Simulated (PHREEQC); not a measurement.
PHREEQC input (ion-association model, phreeqc.dat):

```
SOLUTION 1
  temp 25
  units mmol/kgw
  pH 7 charge
  N(-3) 30
  Si 0.00081
  C(4) 0.12
  Na 0.24
END
```

Output (species under 1e-10 mol/kgw left out):

```
Initial solution 1.

-----------------------------Solution composition------------------------------

	Elements           Molality       Moles

	C(4)              1.200e-04   1.200e-04
	N(-3)             3.000e-02   3.000e-02
	Na                2.400e-04   2.400e-04
	Si                8.100e-07   8.100e-07

----------------------------Description of solution----------------------------

                                       pH  =  10.860      Charge balance
                                       pe  =   4.000
    Specific Conductance (µS/cm,  25°C)  = 225
                        Density (g/cm³)  =   0.99686
                               Volume (L)  =   1.00369
                        Activity of water  =   0.999
                 Ionic strength (mol/kgw)  =   1.070e-03
                       Mass of water (kg)  =   1.000e+00
                 Total alkalinity (eq/kg)  =   3.024e-02
                       Total CO2 (mol/kg)  =   1.200e-04
                       Temperature (°C)  =  25.00
                  Electrical balance (eq)  =  -9.099e-14
 Percent error, 100*(Cat-|An|)/(Cat+|An|)  =  -0.00
                               Iterations  =   8
                                  Total H  = 1.111040e+02
                                  Total O  = 5.550734e+01

----------------------------Distribution of species----------------------------

                                               Log       Log       Log    mole V
   Species          Molality    Activity  Molality  Activity     Gamma  cm³/mol

   OH-             7.604e-04   7.328e-04    -3.119    -3.135    -0.016     -4.11
   H2O             5.551e+01   9.995e-01     1.744    -0.000     0.000     18.07
C(4)          1.200e-04
   CO3-2           9.464e-05   8.185e-05    -4.024    -4.087    -0.063     -5.27
   HCO3-           2.499e-05   2.409e-05    -4.602    -4.618    -0.016     24.68
   NaCO3-          3.653e-07   3.521e-07    -6.437    -6.453    -0.016     -1.03
   NaHCO3          3.129e-09   3.130e-09    -8.505    -8.504     0.000      1.80
   CO2             7.481e-10   7.483e-10    -9.126    -9.126     0.000     34.43
N(-3)         3.000e-02
   NH3             2.926e-02   2.927e-02    -1.534    -1.534     0.000     24.42
   NH4+            7.362e-04   7.091e-04    -3.133    -3.149    -0.016     17.96
Na            2.400e-04
   Na+             2.396e-04   2.310e-04    -3.620    -3.636    -0.016     -1.48
   NaCO3-          3.653e-07   3.521e-07    -6.437    -6.453    -0.016     -1.03
   NaHCO3          3.129e-09   3.130e-09    -8.505    -8.504     0.000      1.80
Si            8.100e-07
   H3SiO4-         7.392e-07   7.125e-07    -6.131    -6.147    -0.016     27.97
   H4SiO4          6.670e-08   6.671e-08    -7.176    -7.176     0.000     52.08
   H2SiO4-2        4.059e-09   3.511e-09    -8.392    -8.455    -0.063     (0)

------------------------------Saturation indices-------------------------------

  Phase               SI** log IAP   log K(298 K,   1 atm)

  Chalcedony       -3.62     -7.18   -3.55  SiO2
  CO2(g)           -7.66     -9.13   -1.47  CO2
  H2(g)           -29.77    -32.87   -3.10  H2
  H2O(g)           -1.50     -0.00    1.50  H2O
  NH3(g)           -3.33     -1.53    1.80  NH3
  O2(g)           -23.75    -26.64   -2.89  O2
  Quartz           -3.19     -7.18   -3.98  SiO2
  SiO2(a)          -4.46     -7.18   -2.71  SiO2

**For a gas, SI = log10(fugacity). Fugacity = pressure * phi / 1 atm.
  For ideal gases, phi = 1.
```

No solid was allowed to form. Rows of some solids may be left out of the saturation table. The pe isn't typed and stays at its default of 4, so the indices of metals, sulfur and redox gases mean little.
